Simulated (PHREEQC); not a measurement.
Part of a PHREEQC output (ion-association model, wateq4f.dat) (species under 1e-09 mol/kgw left out):

```
Initial solution 1.

-----------------------------Solution composition------------------------------

	Elements           Molality       Moles

	C(4)              5.300e-02   5.300e-02
	Cs                9.200e-02   9.200e-02
	Na                1.116e-01   1.116e-01
	Si                2.800e-03   2.800e-03

----------------------------Description of solution----------------------------

                                       pH  =  12.817      Charge balance
                                       pe  =   4.000
                        Activity of water  =   0.994
                 Ionic strength (mol/kgw)  =   2.217e-01
                       Mass of water (kg)  =   1.000e+00
                 Total alkalinity (eq/kg)  =   2.036e-01
                       Total CO2 (mol/kg)  =   5.300e-02
                       Temperature (°C)  =  25.00
                  Electrical balance (eq)  =  -3.407e-12
 Percent error, 100*(Cat-|An|)/(Cat+|An|)  =  -0.00
                               Iterations  =  11
                                  Total H  = 1.111129e+02
                                  Total O  = 5.576983e+01

----------------------------Distribution of species----------------------------

                                               Log       Log       Log    mole V
   Species          Molality    Activity  Molality  Activity     Gamma  cm³/mol

   OH-             9.341e-02   6.525e-02    -1.030    -1.185    -0.156     (0)
   H2O             5.551e+01   9.943e-01     1.744    -0.002     0.000     18.07
C(4)          5.300e-02
   CO3-2           3.483e-02   1.043e-02    -1.458    -1.982    -0.523     (0)
   NaCO3-          1.813e-02   1.341e-02    -1.742    -1.873    -0.131     (0)
   HCO3-           4.588e-05   3.394e-05    -4.338    -4.469    -0.131     (0)
   NaHCO3          1.252e-06   1.317e-06    -5.902    -5.880     0.022     (0)
Cs            9.200e-02
   Cs+             9.200e-02   6.830e-02    -1.036    -1.166    -0.129     (0)
Na            1.116e-01
   Na+             9.347e-02   6.902e-02    -1.029    -1.161    -0.132     (0)
   NaCO3-          1.813e-02   1.341e-02    -1.742    -1.873    -0.131     (0)
   NaHCO3          1.252e-06   1.317e-06    -5.902    -5.880     0.022     (0)
Si            2.800e-03
   H2SiO4-2        1.439e-03   4.311e-04    -2.842    -3.365    -0.523     (0)
   H3SiO4-         1.360e-03   9.667e-04    -2.866    -3.015    -0.148     (0)
   H4SiO4          9.503e-07   1.000e-06    -6.022    -6.000     0.022     (0)

------------------------------Saturation indices-------------------------------

  Phase               SI** log IAP   log K(298 K,   1 atm)

  Chalcedony       -2.44     -5.99   -3.55  SiO2
  CO2(g)           -9.46    -10.93   -1.47  CO2
  Cristobalite     -2.41     -5.99   -3.59  SiO2
  H2(g)           -33.63    -36.78   -3.15  H2
  H2O(g)           -1.51     -0.00    1.51  H2O
  Nahcolite        -5.08     -5.63   -0.55  NaHCO3
  Natron           -3.02     -4.33   -1.31  Na2CO3:10H2O
  O2(g)           -15.93    -18.82   -2.89  O2
  Quartz           -2.01     -5.99   -3.98  SiO2
  Silicagel        -2.98     -5.99   -3.02  SiO2
  SiO2(a)          -3.28     -5.99   -2.71  SiO2
  Thermonatrite    -4.43     -4.31    0.12  Na2CO3:H2O
  Trona            -9.14     -9.94   -0.80  NaHCO3:Na2CO3:2H2O

**For a gas, SI = log10(fugacity). Fugacity = pressure * phi / 1 atm.
  For ideal gases, phi = 1.
```

What share of the C does its main species hold, and what mean charge does dissolved C carry?

CO3-2 holds 66 % of the C; over all its species the charge per C is -1.66.

No solid was allowed to form. Rows of some solids may be left out of the saturation table. The pe isn't typed and stays at its default of 4, so the indices of metals, sulfur and redox gases mean little.
